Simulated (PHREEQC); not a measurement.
PHREEQC input (ion-association model, phreeqc.dat):

```
SOLUTION 1
  temp 90
  units mol/kgw
  pH 7 charge
  S(6) 0.058
  Cl 0.000996
  Al 9.2e-05
  Cu(2) 0.00036
END
```

Output (species under 1e-08 mol/kgw left out):

```
Initial solution 1.

-----------------------------Solution composition------------------------------

	Elements           Molality       Moles

	Al                9.200e-05   9.200e-05
	Cl                9.960e-04   9.960e-04
	Cu(2)             3.600e-04   3.600e-04
	S(6)              5.800e-02   5.800e-02

----------------------------Description of solution----------------------------

                                       pH  =   1.291      Charge balance
                                       pe  =   4.000
    Specific Conductance (µS/cm,  90°C)  = 59523
                        Density (g/cm³)  =   0.96870
                               Volume (L)  =   1.03824
                        Activity of water  =   0.998
                 Ionic strength (mol/kgw)  =   6.742e-02
                       Mass of water (kg)  =   1.000e+00
                 Total alkalinity (eq/kg)  =  -1.160e-01
                       Temperature (°C)  =  90.00
                  Electrical balance (eq)  =   1.352e-14
 Percent error, 100*(Cat-|An|)/(Cat+|An|)  =   0.00
                               Iterations  =  15
                                  Total H  = 1.111284e+02
                                  Total O  = 5.573822e+01

----------------------------Distribution of species----------------------------

                                               Log       Log       Log    mole V
   Species          Molality    Activity  Molality  Activity     Gamma  cm³/mol

   H+              6.220e-02   5.119e-02    -1.206    -1.291    -0.085      0.00
   H2O             5.551e+01   9.979e-01     1.744    -0.001     0.000     18.66
Al            9.200e-05
   AlSO4+          5.921e-05   4.609e-05    -4.228    -4.336    -0.109     (0)
   Al+3            2.745e-05   4.750e-06    -4.562    -5.323    -0.762    -46.20
   Al(SO4)2-       3.686e-06   2.869e-06    -5.433    -5.542    -0.109     (0)
   AlHSO4+2        1.562e-06   5.736e-07    -5.806    -6.241    -0.435     (0)
   AlOH+2          9.915e-08   3.844e-08    -7.004    -7.415    -0.411    -30.02
Cl            9.960e-04
   Cl-             9.916e-04   7.629e-04    -3.004    -3.118    -0.114     17.22
   CuCl+           4.384e-06   3.385e-06    -5.358    -5.470    -0.112     -7.60
Cu(2)         3.600e-04
   Cu+2            3.016e-04   1.209e-04    -3.521    -3.918    -0.397    -27.89
   CuSO4           5.397e-05   5.481e-05    -4.268    -4.261     0.007     17.28
   CuCl+           4.384e-06   3.385e-06    -5.358    -5.470    -0.112     -7.60
S(6)          5.800e-02
   HSO4-           5.380e-02   4.188e-02    -1.269    -1.378    -0.109     41.45
   SO4-2           4.081e-03   1.537e-03    -2.389    -2.813    -0.424     15.64
   AlSO4+          5.921e-05   4.609e-05    -4.228    -4.336    -0.109     (0)
   CuSO4           5.397e-05   5.481e-05    -4.268    -4.261     0.007     17.28
   Al(SO4)2-       3.686e-06   2.869e-06    -5.433    -5.542    -0.109     (0)
   AlHSO4+2        1.562e-06   5.736e-07    -5.806    -6.241    -0.435     (0)

------------------------------Saturation indices-------------------------------

  Phase               SI** log IAP   log K(363 K,   1 atm)

  Al(OH)3(a)       -8.78     -1.45    7.32  Al(OH)3
  Gibbsite         -6.57     -1.45    5.12  Al(OH)3
  H2(g)           -10.85    -13.96   -3.12  H2
  H2O(g)           -0.17     -0.00    0.16  H2O
  O2(g)           -44.12    -47.23   -3.11  O2

**For a gas, SI = log10(fugacity). Fugacity = pressure * phi / 1 atm.
  For ideal gases, phi = 1.
```

No solid was allowed to form. Away from 25 °C the constants follow the database's enthalpies or fits; those with neither stay at their 25 °C values. Rows of some solids may be left out of the saturation table. The pe isn't typed and stays at its default of 4, so the indices of metals, sulfur and redox gases mean little. Solids whose constants lack an enthalpy keep their 25 °C log K in the table.
